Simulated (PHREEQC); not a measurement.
H3PO4 is added in steps, without added water, to 1 kg of water holding 0.0025 mol/kgw HF, 0.00022 mol/kgw NH4HF2 and 2e-05 mol/kgw H4SiO4, at 77 °C. Oxygen is held at 0.21 atm. The system is closed to CO2. The run lets Chalcedony precipitate or redissolve, and no other solid.

Base run: PHREEQC, ion-association model, phreeqc.dat. Each further column changes one thing. The table gives pH.

| H3PO4 added (mol) | base | 5.8e-05 mol/kgw NH3 added | temperature from 77 to 75 °C | HF from 0.0025 to 0.025 mol/kgw | no solid may form |
|---|---|---|---|---|---|
| 0 | 3.21 | 3.23 | 3.20 | 2.63 | 3.21 |
| 8.7e-05 | 3.19 | 3.21 | 3.18 | 2.62 | 3.19 |
| 0.0001305 | 3.17 | 3.19 | 3.17 | 2.62 | 3.17 |
| 0.0002175 | 3.15 | 3.17 | 3.14 | 2.62 | 3.15 |
| 0.0003045 | 3.13 | 3.14 | 3.12 | 2.61 | 3.13 |
| 0.000348 | 3.11 | 3.13 | 3.11 | 2.61 | 3.11 |
| 0.000435 | 3.09 | 3.11 | 3.08 | 2.60 | 3.09 |
| 0.000522 | 3.07 | 3.09 | 3.06 | 2.60 | 3.07 |
| 0.0005655 | 3.06 | 3.08 | 3.05 | 2.60 | 3.06 |
| 0.0006525 | 3.04 | 3.06 | 3.03 | 2.59 | 3.04 |
| 0.0007395 | 3.02 | 3.04 | 3.01 | 2.59 | 3.02 |
| 0.000783 | 3.01 | 3.03 | 3.00 | 2.59 | 3.01 |
| 0.00087 | 2.99 | 3.01 | 2.99 | 2.58 | 2.99 |

Away from 25 °C the constants follow the database's enthalpies or fits; those with neither stay at their 25 °C values. SiF6-2 is the database's only silicon fluoride.
